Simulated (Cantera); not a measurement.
Input (Python, Cantera) and output of one run.

```python
import numpy as np
import cantera as ct

gas_names = """
    C CF CF2 CF3 CF4 CH CHF3 CH2 CH2F2 CH3 CH3F CH4 C2 C2F2 C2F4 C2H C2HF C2H2,acetylene C2H2,vinylidene
    C2H3,vinyl C2H4 C2H5 C2H6 C3 C3H3,propargyl C3H4,allene C3H4,propyne C3H4,cyclo- C3H5,allyl
    C3H6,propylene C3H6,cyclo- C3H7,n-propyl C3H7,i-propyl C3H8 C4 C4H2 C4H4,1,3-cyclo- C4H6,butadiene
    C4H6,2-butyne C4H6,cyclo- C4H8,1-butene C4H8,cis2-buten C4H8,tr2-butene C4H8,isobutene C4H8,cyclo-
    C4H9,n-butyl C4H9,i-butyl C4H9,s-butyl C4H9,t-butyl C4H10,isobutane C4H10,n-butane C5 C5H6,1,3cyclo-
    C5H8,cyclo- C5H10,1-pentene C5H10,cyclo- C5H11,pentyl C5H11,t-pentyl C5H12,n-pentane C5H12,i-pentane
    CH3C(CH3)2CH3 C6H2 C6H5,phenyl C6H6 C6H10,cyclo- C6H12,1-hexene C6H12,cyclo- C6H13,n-hexyl
    C7H7,benzyl C7H8 C7H14,1-heptene C7H15,n-heptyl C7H16,n-heptane C8H8,styrene C8H10,ethylbenz
    C8H16,1-octene C8H17,n-octyl C8H18,isooctane C8H18,n-octane C9H19,n-nonyl C10H8,naphthale
    C10H21,n-decyl C12H9,o-bipheny C12H10,bipheny F F2 H HF H2 H2F2 H3F3 H4F4 H5F5 H6F6 H7F7
""".split()
cond_names = """
    C(gr) C6H6(L) C7H8(L) C8H18(L),n-octa
""".split()


def load(file, names, dense=False):
    # The tables refer to 1 bar. Condensed volumes are neglected.
    table = {s.name: s for s in ct.Species.list_from_file(file)}
    out = []
    for n in names:
        d = dict(table[n].input_data)
        d["thermo"] = dict(d["thermo"], **{"reference-pressure": 1e5})
        if dense:
            d["equation-of-state"] = {"model": "constant-volume", "density": "1e6 g/cm^3"}
        out.append(ct.Species.from_dict(d))
    return out


gas = ct.Solution(thermo="ideal-gas", species=load("nasa_gas.yaml", gas_names))
cond = {s.name: ct.Solution(thermo="fixed-stoichiometry", species=[s], name=s.name)
        for s in load("nasa_condensed.yaml", cond_names, dense=True)}
atoms = {
    'CF4': {'C': 1, 'F': 4},
    'H2': {'H': 2},
    'CH4': {'C': 1, 'H': 4},
}
top_T = {'C(gr)': 4500}  # K; cautious upper limits of use, not melting points


def equilibrate(T, P, feed):
    n = {}
    for name, mol in feed.items():
        for a, k in atoms[name].items():
            n[a] = n.get(a, 0.0) + k * mol
    gas.TPX = T, P, n
    mass = sum(n.values()) * gas.mean_molecular_weight
    gas.equilibrate("TP")
    valid = [c for c in cond.values() if c.min_temp <= T <= top_T.get(c.name, c.max_temp)]
    mix = ct.Mixture([(gas, mass / gas.mean_molecular_weight)] + [(c, 0.0) for c in valid])
    mix.T, mix.P = T, P
    mix.equilibrate("TP", solver="vcs", rtol=1e-11, max_steps=5000)
    return mix


results = []
feed = {'CF4': 1, 'H2': 1.5, 'CH4': 0.011}  # mol
T = 3073  # K
P = 5.2  # Pa
mix = equilibrate(T, P, feed)
results.append((T, P, feed, dict(zip(mix.species_names, mix.species_moles))))
x = sorted(zip(gas.X, gas.species_names), reverse=True)
print(f"T = {T:g} K  P = {P:g} Pa  gas = {mix.phase_moles(0):.4g} mol")
print("   x: " + "  ".join(f"{s} {v:.3e}" for v, s in x if v > 0.0001))
print("   condensed (mol): " + ("  ".join(f"{mix.phase(i).name} {mix.phase_moles(i):.4g}"
      for i in range(1, mix.n_phases) if mix.phase_moles(i) > 1e-12) or "none"))
```

Output:

```
T = 3073 K  P = 5.2 Pa  gas = 7.695 mol
   x: F 4.827e-01  H 3.618e-01  C 1.112e-01  HF 3.338e-02  C2 4.434e-03  CF 3.750e-03  C3 2.493e-03  H2 1.762e-04
   condensed (mol): none
```

Equilibrium computed with Cantera from the NASA thermochemical tables; the gas is ideal and each condensed phase is pure.
